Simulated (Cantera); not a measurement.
# Stirred combustor or abatement burner

A perfectly stirred reactor is fed with 7.13 % C2H4, 19.5 % O2, 73.4 % N2, at 1.78 atm; it is adiabatic with a 600 K inlet, and is followed from long to short residence time, starting on the burning branch (τ in s: 0.34, 0.12, 0.039, 0.013, 0.0046, 0.0016, 0.00053, 0.00018, 6.2e-05).

Model: GRI-Mech 3.0 (53 species, 325 reactions), integrated in Cantera. GRI-Mech 3.0 was tuned for natural gas; its chemistry of ethylene as a main component is partial and can be far from experiment.

```
τ (s)    T (K)    x C2H4     x O2     x OH    x NO2    x CH2    x CH4  x H2O
-------  -----  --------  -------  -------  -------  -------  -------  -----
0.34      2539   9.33e-8  0.00514  0.00626  6.37e-7  1.52e-8  8.08e-9  0.124
0.12      2537   2.62e-7  0.00525  0.00633  6.18e-7  4.25e-8  2.22e-8  0.124
0.039     2533   7.81e-7  0.00559  0.00652  5.70e-7  1.26e-7  6.27e-8  0.124
0.013     2520   2.18e-6  0.00641  0.00698  4.76e-7  3.47e-7  1.54e-7  0.123
0.0046    2490   5.42e-6  0.00799  0.00781  3.51e-7  8.25e-7  3.04e-7  0.121
0.0016    2433   1.28e-5   0.0106  0.00906  2.15e-7  1.78e-6  5.33e-7  0.118
0.00053   2346   3.06e-5   0.0143   0.0104  1.08e-7  3.64e-6  9.88e-7  0.113
0.00018   2247   7.57e-5   0.0182   0.0112  5.34e-8  7.39e-6  2.23e-6  0.108
6.2e-5    2148  0.000209   0.0232   0.0111  2.89e-8  1.62e-5  6.59e-6  0.104
```
x: mole fraction; the columns are a selection and need not sum to one.
